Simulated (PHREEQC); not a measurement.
PHREEQC input (ion-association model, wateq4f.dat):

```
SOLUTION 1
  temp 25
  units mol/kgw
  pH 7 charge
  Cl 0.0723
  Zn 0.035
  K 0.0023
  S(6) 3.6e-05
  Mn(2) 3.6e-05
END
```

Output:

```
Initial solution 1.

-----------------------------Solution composition------------------------------

	Elements           Molality       Moles

	Cl                7.230e-02   7.230e-02
	K                 2.300e-03   2.300e-03
	Mn(2)             3.600e-05   3.600e-05
	S(6)              3.600e-05   3.600e-05
	Zn                3.500e-02   3.500e-02

----------------------------Description of solution----------------------------

                                       pH  =   5.239      Charge balance
                                       pe  =   4.000
                        Activity of water  =   0.998
                 Ionic strength (mol/kgw)  =   1.022e-01
                       Mass of water (kg)  =   1.000e+00
                 Total alkalinity (eq/kg)  =   2.887e-16
                       Temperature (°C)  =  25.00
                  Electrical balance (eq)  =   1.020e-14
 Percent error, 100*(Cat-|An|)/(Cat+|An|)  =   0.00
                               Iterations  =   7
                                  Total H  = 1.110124e+02
                                  Total O  = 5.550637e+01

----------------------------Distribution of species----------------------------

                                               Log       Log       Log    mole V
   Species          Molality    Activity  Molality  Activity     Gamma  cm³/mol

   H+              6.994e-06   5.766e-06    -5.155    -5.239    -0.084      0.00
   OH-             2.280e-09   1.733e-09    -8.642    -8.761    -0.119     (0)
   H2O             5.551e+01   9.982e-01     1.744    -0.001     0.000     18.07
Cl            7.230e-02
   Cl-             6.966e-02   5.312e-02    -1.157    -1.275    -0.118     (0)
   ZnCl+           2.406e-03   1.847e-03    -2.619    -2.733    -0.115     (0)
   ZnCl2           1.004e-04   1.028e-04    -3.998    -3.988     0.010     (0)
   ZnCl3-          7.978e-06   6.125e-06    -5.098    -5.213    -0.115     (0)
   ZnOHCl          3.843e-06   3.934e-06    -5.415    -5.405     0.010     (0)
   MnCl+           3.565e-06   2.787e-06    -5.448    -5.555    -0.107     (0)
   ZnCl4-2         4.365e-07   1.631e-07    -6.360    -6.788    -0.428     (0)
   MnCl2           6.312e-08   6.463e-08    -7.200    -7.190     0.010     (0)
   MnCl3-          1.210e-09   9.456e-10    -8.917    -9.024    -0.107     (0)
H(0)          4.598e-22
   H2              2.299e-22   2.354e-22   -21.638   -21.628     0.010     (0)
K             2.300e-03
   K+              2.300e-03   1.754e-03    -2.638    -2.756    -0.118     (0)
   KSO4-           9.926e-08   7.811e-08    -7.003    -7.107    -0.104     (0)
Mn(2)         3.600e-05
   Mn+2            3.236e-05   1.288e-05    -4.490    -4.890    -0.400     (0)
   MnCl+           3.565e-06   2.787e-06    -5.448    -5.555    -0.107     (0)
   MnCl2           6.312e-08   6.463e-08    -7.200    -7.190     0.010     (0)
   MnSO4           1.418e-08   1.451e-08    -7.848    -7.838     0.010     (0)
   MnCl3-          1.210e-09   9.456e-10    -8.917    -9.024    -0.107     (0)
   MnOH+           7.330e-11   5.730e-11   -10.135   -10.242    -0.107     (0)
   Mn(OH)3-        1.354e-24   1.059e-24   -23.868   -23.975    -0.107     (0)
O(0)          0.000e+00
   O2              0.000e+00   0.000e+00   -49.135   -49.125     0.010     (0)
S(6)          3.600e-05
   ZnSO4           1.875e-05   1.919e-05    -4.727    -4.717     0.010     (0)
   SO4-2           1.713e-05   6.338e-06    -4.766    -5.198    -0.432     (0)
   KSO4-           9.926e-08   7.811e-08    -7.003    -7.107    -0.104     (0)
   MnSO4           1.418e-08   1.451e-08    -7.848    -7.838     0.010     (0)
   HSO4-           4.585e-09   3.553e-09    -8.339    -8.449    -0.111     (0)
   Zn(SO4)2-2      2.672e-09   9.889e-10    -8.573    -9.005    -0.432     (0)
Zn            3.500e-02
   Zn+2            3.246e-02   1.292e-02    -1.489    -1.889    -0.400     (0)
   ZnCl+           2.406e-03   1.847e-03    -2.619    -2.733    -0.115     (0)
   ZnCl2           1.004e-04   1.028e-04    -3.998    -3.988     0.010     (0)
   ZnSO4           1.875e-05   1.919e-05    -4.727    -4.717     0.010     (0)
   ZnCl3-          7.978e-06   6.125e-06    -5.098    -5.213    -0.115     (0)
   ZnOHCl          3.843e-06   3.934e-06    -5.415    -5.405     0.010     (0)
   ZnOH+           3.144e-06   2.452e-06    -5.503    -5.610    -0.108     (0)
   ZnCl4-2         4.365e-07   1.631e-07    -6.360    -6.788    -0.428     (0)
   Zn(OH)2         4.761e-09   4.874e-09    -8.322    -8.312     0.010     (0)
   Zn(SO4)2-2      2.672e-09   9.889e-10    -8.573    -9.005    -0.432     (0)
   Zn(OH)3-        3.421e-15   2.668e-15   -14.466   -14.574    -0.108     (0)
   Zn(OH)4-2       1.978e-22   7.320e-23   -21.704   -22.135    -0.432     (0)

------------------------------Saturation indices-------------------------------

  Phase               SI** log IAP   log K(298 K,   1 atm)

  Bianchite        -5.33     -7.09   -1.76  ZnSO4:6H2O
  Birnessite      -19.54     24.06   43.60  MnO2
  Goslarite        -5.13     -7.09   -1.96  ZnSO4:7H2O
  H2(g)           -18.48    -21.63   -3.15  H2
  H2O(g)           -1.51     -0.00    1.51  H2O
  Hausmannite     -25.79     35.24   61.03  Mn3O4
  Manganite       -10.51     14.83   25.34  MnOOH
  MnCl2:4H2O      -10.15     -7.44    2.71  MnCl2:4H2O
  MnSO4           -12.76    -10.09    2.67  MnSO4
  Nsutite         -18.50     24.06   42.56  MnO2
  O2(g)           -46.23    -49.13   -2.89  O2
  Pyrochroite      -9.61      5.59   15.20  Mn(OH)2
  Pyrolusite      -17.32     24.06   41.38  MnO2
  Zincite(c)       -2.55      8.59   11.14  ZnO
  Zincosite       -10.10     -7.09    3.01  ZnSO4
  Zn(OH)2-a        -3.86      8.59   12.45  Zn(OH)2
  Zn(OH)2-b        -3.16      8.59   11.75  Zn(OH)2
  Zn(OH)2-c        -3.61      8.59   12.20  Zn(OH)2
  Zn(OH)2-e        -2.91      8.59   11.50  Zn(OH)2
  Zn(OH)2-g        -3.12      8.59   11.71  Zn(OH)2
  Zn2(OH)2SO4      -6.00      1.50    7.50  Zn2(OH)2SO4
  Zn2(OH)3Cl       -4.54     10.66   15.20  Zn2(OH)3Cl
  Zn3O(SO4)2      -24.60     -5.58   19.02  ZnO:2ZnSO4
  Zn4(OH)6SO4      -9.72     18.68   28.40  Zn4(OH)6SO4
  Zn5(OH)8Cl2      -8.59     29.91   38.50  Zn5(OH)8Cl2
  ZnCl2           -11.47     -4.44    7.03  ZnCl2
  ZnMetal         -35.65     -9.89   25.76  Zn
  ZnO(a)           -2.72      8.59   11.31  ZnO
  ZnSO4:H2O        -6.52     -7.09   -0.57  ZnSO4:H2O

**For a gas, SI = log10(fugacity). Fugacity = pressure * phi / 1 atm.
  For ideal gases, phi = 1.
```

This is a speciation only: nothing precipitates in the calculation. Rows of some solids may be left out of the saturation table. The pe isn't typed and stays at its default of 4, so the indices of metals, sulfur and redox gases mean little.
